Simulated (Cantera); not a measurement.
A freely propagating, adiabatic, planar premixed flame of 4.61 % C2H6, 20.7 % O2, 74.7 % N2, equivalence ratio 0.78, unburnt at 300 K and 0.170 bar; multicomponent transport, grid criteria slope 0.08 and curve 0.16, no radiation.

Model: GRI-Mech 3.0 (53 species, 325 reactions), integrated in Cantera. Burning velocities carry a grid error of a few per cent, more on coarse grids.

x: mole fraction of selected species; z is measured from the peak of heat release.

| z (mm) | T (K) | u (m/s) | x C2H6 | x O2 | x CH4 | x H2 | x C2H | x NO |
|---|---|---|---|---|---|---|---|---|
| -5.77 | 300 | 0.485 | 0.0461 | 0.207 | 7.92e-8 | 0.000353 | <1e-8 | <1e-8 |
| -3.85 | 301 | 0.487 | 0.0460 | 0.207 | (withheld) | (withheld) | <1e-8 | <1e-8 |
| -2.89 | 305 | 0.494 | 0.0460 | 0.206 | (withheld) | (withheld) | <1e-8 | <1e-8 |
| -1.92 | 345 | 0.562 | 0.0454 | 0.203 | 8.07e-5 | 0.00576 | <1e-8 | 1.18e-8 |
| -0.962 | 728 | 1.21 | 0.0350 | 0.171 | 0.000758 | 0.0112 | <1e-8 | 3.41e-7 |
| -0.481 | 1135 | 1.92 | 0.0175 | 0.134 | 0.00136 | 0.0138 | <1e-8 | 9.19e-7 |
| 0 | 1512 | 2.59 | 0.00168 | 0.0922 | 0.000894 | 0.0136 | 1.51e-7 | 1.84e-6 |
| 0.481 | 1640 | 2.82 | 8.75e-6 | 0.0690 | 0.000117 | 0.00950 | 9.96e-8 | 2.94e-6 |
| 0.962 | 1670 | 2.86 | 1.50e-8 | 0.0605 | 7.48e-6 | 0.00738 | <1e-8 | 3.73e-6 |
| 1.92 | 1706 | 2.90 | <1e-8 | 0.0549 | 2.32e-8 | 0.00697 | <1e-8 | 4.79e-6 |
| 3.85 | 1752 | 2.97 | <1e-8 | 0.0520 | <1e-8 | 0.00681 | <1e-8 | 6.50e-6 |
| 7.70 | 1812 | 3.06 | <1e-8 | 0.0502 | <1e-8 | 0.00588 | <1e-8 | 9.34e-6 |
| 15.4 | 1880 | 3.16 | <1e-8 | 0.0485 | <1e-8 | 0.00448 | <1e-8 | 1.41e-5 |

Task: Fill in the missing entries.

Result: 
- -3.85, x CH4: 1.61e-6
- -3.85, x H2: 0.00133
- -2.89, x CH4: 8.95e-6
- -2.89, x H2: 0.00268
